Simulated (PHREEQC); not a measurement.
0.25 g of hydrous ferric oxide (600 m²/g; 0.2 weak and 0.005 strong sites per Fe, Dzombak-Morel constants, diffuse double layer) in 1 kg of water with 0.001 mol/kgw of an inert sodium salt and 0.0011 mol/kgw CdCl2, at 25 °C; the pH is set by adding NaOH or the inert anion's acid. O2 is buffered at 0.21 atm. No CO2 enters from the air. Nothing may precipitate in this run.

All values are PHREEQC results (ion-association model, wateq4f.dat), not measurements.

Question: Predict Cd sorbed (%), surface charge σ (C/m²) at pH = 5, 6.5, 7.5.

Answer: 
| pH | Cd sorbed (%) | surface charge σ (C/m²) |
|---|---|---|
| 5 | 0.3 | 0.084 |
| 6.5 | 3.7 | 0.023 |
| 7.5 | 18.1 | 0.017 |

Along this series the solution becomes supersaturated in solids that the run did not let form, among them Cd(OH)2, CdOHCl.
